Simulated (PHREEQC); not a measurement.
PHREEQC input (ion-association model, wateq4f.dat):

```
SOLUTION 1
  temp 25
  units mol/kgw
  pH 7 charge
  S(6) 0.183
  Mn(2) 0.14
  C(4) 1 CO2(g) 0
END
```

Output (species under 1e-12 mol/kgw left out):

```
Initial solution 1.

-----------------------------Solution composition------------------------------

	Elements           Molality       Moles

	C(4)              3.149e-02   3.149e-02  Equilibrium with CO2(g)
	Mn(2)             1.400e-01   1.400e-01
	S(6)              1.830e-01   1.830e-01

----------------------------Description of solution----------------------------

                                       pH  =   1.618      Charge balance
                                       pe  =   4.000
                        Activity of water  =   0.994
                 Ionic strength (mol/kgw)  =   3.390e-01
                       Mass of water (kg)  =   1.000e+00
                 Total alkalinity (eq/kg)  =  -8.600e-02
                       Total CO2 (mol/kg)  =   3.149e-02
                       Temperature (°C)  =  25.00
                  Electrical balance (eq)  =   1.360e-15
 Percent error, 100*(Cat-|An|)/(Cat+|An|)  =   0.00
                               Iterations  =  10
                                  Total H  = 1.110984e+02
                                  Total O  = 5.630120e+01

----------------------------Distribution of species----------------------------

                                               Log       Log       Log    mole V
   Species          Molality    Activity  Molality  Activity     Gamma  cm³/mol

   H+              3.096e-02   2.408e-02    -1.509    -1.618    -0.109      0.00
   H2O             5.551e+01   9.945e-01     1.744    -0.002     0.000     18.07
C(4)          3.149e-02
   CO2             3.149e-02   3.405e-02    -1.502    -1.468     0.034     (0)
   MnHCO3+         1.770e-06   1.248e-06    -5.752    -5.904    -0.152     (0)
   HCO3-           8.754e-07   6.254e-07    -6.058    -6.204    -0.146     (0)
   MnCO3           2.004e-12   2.166e-12   -11.698   -11.664     0.034     (0)
Mn(2)         1.400e-01
   Mn+2            8.003e-02   2.239e-02    -1.097    -1.650    -0.553     (0)
   MnSO4           5.997e-02   6.484e-02    -1.222    -1.188     0.034     (0)
   MnHCO3+         1.770e-06   1.248e-06    -5.752    -5.904    -0.152     (0)
   MnOH+           3.372e-11   2.377e-11   -10.472   -10.624    -0.152     (0)
   MnCO3           2.004e-12   2.166e-12   -11.698   -11.664     0.034     (0)
S(6)          1.830e-01
   SO4-2           6.799e-02   1.628e-02    -1.168    -1.788    -0.621     (0)
   MnSO4           5.997e-02   6.484e-02    -1.222    -1.188     0.034     (0)
   HSO4-           5.504e-02   3.812e-02    -1.259    -1.419    -0.160     (0)

------------------------------Saturation indices-------------------------------

  Phase               SI** log IAP   log K(298 K,   1 atm)

  Birnessite      -30.78     12.82   43.60  MnO2
  CO2(g)            0.00     -1.47   -1.47  CO2
  H2(g)           -11.24    -14.39   -3.15  H2
  H2O(g)           -1.51     -0.00    1.51  H2O
  Hausmannite     -45.04     15.99   61.03  Mn3O4
  Manganite       -18.14      7.20   25.34  MnOOH
  MnSO4            -6.11     -3.44    2.67  MnSO4
  Nsutite         -29.75     12.82   42.56  MnO2
  O2(g)           -60.72    -63.61   -2.89  O2
  Pyrochroite     -13.62      1.58   15.20  Mn(OH)2
  Pyrolusite      -28.56     12.82   41.38  MnO2
  Rhodochrosite    -5.43    -16.56  -11.13  MnCO3
  Rhodochrosite(d)  -6.17    -16.56  -10.39  MnCO3

**For a gas, SI = log10(fugacity). Fugacity = pressure * phi / 1 atm.
  For ideal gases, phi = 1.
```

Precipitation was switched off in this run. Rows of some solids may be left out of the saturation table. The pe isn't typed and stays at its default of 4, so the indices of metals, sulfur and redox gases mean little.
